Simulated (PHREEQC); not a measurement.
PHREEQC input (ion-association model, phreeqc.dat):

```
SOLUTION 1
  temp 25
  units mmol/kgw
  pH 7 charge
  Si 17.02
  S(6) 0.064
  Na 34.128
  F 102
END
```

Output (species under 1e-10 mol/kgw left out):

```
Initial solution 1.

-----------------------------Solution composition------------------------------

	Elements           Molality       Moles

	F                 1.020e-01   1.020e-01
	Na                3.413e-02   3.413e-02
	S(6)              6.400e-05   6.400e-05
	Si                1.702e-02   1.702e-02

----------------------------Description of solution----------------------------

                                       pH  =   3.146      Charge balance
                                       pe  =   4.000
    Specific Conductance (µS/cm,  25°C)  = 1843
                        Density (g/cm³)  =   0.99957
                               Volume (L)  =   1.00369
                        Activity of water  =   0.999
                 Ionic strength (mol/kgw)  =   5.132e-02
                       Mass of water (kg)  =   1.000e+00
                 Total alkalinity (eq/kg)  =  -6.800e-02
                       Temperature (°C)  =  25.00
                  Electrical balance (eq)  =   6.444e-13
 Percent error, 100*(Cat-|An|)/(Cat+|An|)  =   0.00
                               Iterations  =  14
                                  Total H  = 1.110179e+02
                                  Total O  = 5.550924e+01

----------------------------Distribution of species----------------------------

                                               Log       Log       Log    mole V
   Species          Molality    Activity  Molality  Activity     Gamma  cm³/mol

   H+              8.373e-04   7.140e-04    -3.077    -3.146    -0.069      0.00
   H2O             5.551e+01   9.990e-01     1.744    -0.000     0.000     18.07
F             1.020e-01
   SiF6-2          1.633e-02   7.518e-03    -1.787    -2.124    -0.337     43.31
   F-              2.141e-03   1.734e-03    -2.669    -2.761    -0.092     -1.13
   HF              1.835e-03   1.857e-03    -2.736    -2.731     0.005     12.50
   NaF             2.768e-05   2.801e-05    -4.558    -4.553     0.005      7.26
   HF2-            1.507e-05   1.235e-05    -4.822    -4.908    -0.086     22.24
Na            3.413e-02
   Na+             3.410e-02   2.807e-02    -1.467    -1.552    -0.084     -1.21
   NaF             2.768e-05   2.801e-05    -4.558    -4.553     0.005      7.26
   NaSO4-          4.467e-06   3.695e-06    -5.350    -5.432    -0.082     15.47
S(6)          6.400e-05
   SO4-2           5.731e-05   2.626e-05    -4.242    -4.581    -0.339     15.25
   NaSO4-          4.467e-06   3.695e-06    -5.350    -5.432    -0.082     15.47
   HSO4-           2.224e-06   1.823e-06    -5.653    -5.739    -0.086     40.46
Si            1.702e-02
   SiF6-2          1.633e-02   7.518e-03    -1.787    -2.124    -0.337     43.31
   H4SiO4          6.924e-04   7.006e-04    -3.160    -3.155     0.005     52.08
   H3SiO4-         1.776e-10   1.447e-10    -9.751    -9.840    -0.089     28.16

------------------------------Saturation indices-------------------------------

  Phase               SI** log IAP   log K(298 K,   1 atm)

  Chalcedony        0.40     -3.15   -3.55  SiO2
  H2(g)           -14.34    -17.44   -3.10  H2
  H2O(g)           -1.50     -0.00    1.50  H2O
  O2(g)           -54.60    -57.50   -2.89  O2
  Quartz            0.83     -3.15   -3.98  SiO2
  SiO2(a)          -0.44     -3.15   -2.71  SiO2

**For a gas, SI = log10(fugacity). Fugacity = pressure * phi / 1 atm.
  For ideal gases, phi = 1.
```

Precipitation was switched off in this run. The solution is supersaturated, for example in Quartz (slow to form), Chalcedony (slow to form), so a real one may precipitate; this is no full list. Species that the database lacks are ignored. SiF6-2 is the database's only silicon fluoride. Rows of some solids may be left out of the saturation table. The pe isn't typed and stays at its default of 4, so the indices of metals, sulfur and redox gases mean little. The printed conductance leaves out ions that have no diffusion coefficient in the database.
